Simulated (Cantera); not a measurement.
**Equilibrium for sublimation and decomposition of ceramics: SiC + Si + N₂**

A closed system holds: 1 mol SiC, a varied amount of Si, 0.098 mol N₂, equilibrated at 0.100 bar.

Method: chemical equilibrium by Gibbs-energy minimisation in Cantera with the NASA 1993 tables (ideal gas, pure condensed phases). Candidate condensed phases: C, Si, SiC, Si₃N₄; 20 gas species. Mutual solubility and eutectic melting of coexisting phases are not modelled. Kinetics and transport are ignored.

Stable condensed phases:

```
T in °C \ n(Si) in mol
         0.022 0.028 0.036 0.046 0.059 0.075 0.097  0.12  0.16   0.2  0.26
   2800      A     A     A     A     A     A     B     B     B     B     B
   2700      A     A     A     A     A     A     A     A     A     A     A
   2600      C     C     C     D     D     D     D     D     D     D     D
   2500      D     D     D     D     D     E     E     E     E     E     E
   2400      D     E     E     E     E     E     E     E     E     E     E
   2300      E     E     E     E     E     E     E     E     E     E     E
   2200      E     E     E     E     E     E     E     E     E     E     E
   2100      E     E     E     E     E     E     E     E     E     E     E
   2000      E     E     E     E     E     E     E     E     E     E     E
   1900      E     E     E     E     E     E     E     E     E     E     E
   1800      E     E     E     E     E     E     E     E     E     E     E
```

A: C; B: gas only; C: C + SiC; D: SiC; E: Si + SiC.
